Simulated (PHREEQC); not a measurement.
A solution holds 12 mmol/kgw HF, 0.15 mmol/kgw KF, 0.61 mmol/kgw H4SiO4 and 0.32 mmol/kgw H3PO4, at 24 °C. Closed to the air; pH follows from the charge balance.

Computed with PHREEQC (ion-association model, phreeqc.dat).

Each row changes one thing in this solution. Precipitation was switched off in this run.

```csv
case,pH,ionic strength (mol/kgw),HF (mol/kgw),F- (mol/kgw),H3PO4 (mol/kgw),HF2- (mol/kgw),SI of Quartz (SiO2)
as made,2.54,0.00380,0.00670,0.00170,8.98e-5,4.34e-5,-2.59
0.0002 mol/kgw NaHCO3 added,2.56,0.00387,0.00664,0.00176,8.69e-5,4.46e-5,-2.61
H4SiO4 from 0.00061 to 0.000122 mol/kgw,2.58,0.00309,0.00885,0.00240,8.55e-5,8.10e-5,(withheld)
H4SiO4 replaced by H2SiF6 at the same molality,2.48,0.00430,0.00983,0.00216,9.93e-5,8.09e-5,(withheld)
H4SiO4 from 0.00061 to 0.000549 mol/kgw,2.55,0.00371,0.00698,0.00179,8.92e-5,4.75e-5,(withheld)
KF replaced by KHF2 at the same molality,2.54,0.00383,0.00683,0.00172,9.02e-5,4.48e-5,(withheld)
```

Task: Fill in the missing entries.

Result: 
- H4SiO4 from 0.00061 to 0.000122 mol/kgw, SI of Quartz (SiO2): -4.07
- H4SiO4 replaced by H2SiF6 at the same molality, SI of Quartz (SiO2): -3.47
- H4SiO4 from 0.00061 to 0.000549 mol/kgw, SI of Quartz (SiO2): -2.75
- KF replaced by KHF2 at the same molality, SI of Quartz (SiO2): -2.63

SiF6-2 is the database's only silicon fluoride.
